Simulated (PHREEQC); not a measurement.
Part of a PHREEQC output (ion-association model, phreeqc.dat) (species under 1e-09 mol/kgw left out):

```
Initial solution 1.

-----------------------------Solution composition------------------------------

	Elements           Molality       Moles

	F                 5.200e-03   5.200e-03
	K                 1.500e-03   1.500e-03

----------------------------Description of solution----------------------------

                                       pH  =   3.078      Charge balance
                                       pe  =   4.000
    Specific Conductance (µS/cm,  25°C)  = 527
                        Density (g/cm³)  =   0.99716
                               Volume (L)  =   1.00301
                        Activity of water  =   1.000
                 Ionic strength (mol/kgw)  =   2.379e-03
                       Mass of water (kg)  =   1.000e+00
                 Total alkalinity (eq/kg)  =  -3.700e-03
                       Temperature (°C)  =  25.00
                  Electrical balance (eq)  =  -1.443e-15
 Percent error, 100*(Cat-|An|)/(Cat+|An|)  =  -0.00
                               Iterations  =   7
                                  Total H  = 1.110161e+02
                                  Total O  = 5.550622e+01

----------------------------Distribution of species----------------------------

                                               Log       Log       Log    mole V
   Species          Molality    Activity  Molality  Activity     Gamma  cm³/mol

   H+              8.793e-04   8.364e-04    -3.056    -3.078    -0.022      0.00
   H2O             5.551e+01   9.999e-01     1.744    -0.000     0.000     18.07
F             5.200e-03
   HF              2.795e-03   2.797e-03    -2.554    -2.553     0.000     12.50
   F-              2.354e-03   2.230e-03    -2.628    -2.652    -0.024     -1.30
   HF2-            2.525e-05   2.393e-05    -4.598    -4.621    -0.023     22.08
K             1.500e-03
   K+              1.500e-03   1.421e-03    -2.824    -2.847    -0.024      9.02

------------------------------Saturation indices-------------------------------

  Phase               SI** log IAP   log K(298 K,   1 atm)

  H2(g)           -14.20    -17.31   -3.10  H2
  H2O(g)           -1.50     -0.00    1.50  H2O
  O2(g)           -54.88    -57.77   -2.89  O2

**For a gas, SI = log10(fugacity). Fugacity = pressure * phi / 1 atm.
  For ideal gases, phi = 1.
```

Task: What share of the F does its main species hold, and what mean charge does dissolved F carry?

Result: HF holds 54 % of the F; over all its species the charge per F is -0.46.

No solid was allowed to form. Rows of some solids may be left out of the saturation table. The pe isn't typed and stays at its default of 4, so the indices of metals, sulfur and redox gases mean little.
